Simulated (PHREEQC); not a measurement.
Predominance of As at 40 °C: total As 9e-06 mol/kgw, in an inert sodium salt; pH is set by adding NaOH or an inert acid, and the ionic strength runs from 0.10 to 0.56 mol/kgw over the map. No CO2 enters from the air. The second axis is pe, inside the stability field of water, with full redox equilibrium. The run lets Arsenolite, As_native precipitate or redissolve, and no other solid.  Each point names the form that holds most of the As.

Model: ion-association model, wateq4f.dat, run in PHREEQC.

Question: Which form predominates at each of these points? (1) pH 12, pe 0.5 (Eh 0.03 V); (2) pH 9, pe 6.5 (Eh 0.40 V); (3) pH 1, pe 12.5 (Eh 0.78 V); (4) pH 4, pe 9.5 (Eh 0.59 V); (5) pH 1, pe 17 (Eh 1.06 V); (6) pH 3, pe 2 (Eh 0.12 V); (7) pH 13, pe -1 (Eh -0.06 V).

Answer: (1) AsO4-3; (2) HAsO4-2; (3) H3AsO4 (aq); (4) H2AsO4-; (5) H3AsO4 (aq); (6) H3AsO3 (aq); (7) AsO4-3.

Phases and species missing from the database can't appear, and slow reactions may keep a real system off this map. Constants without temperature data keep their 25 °C values here.
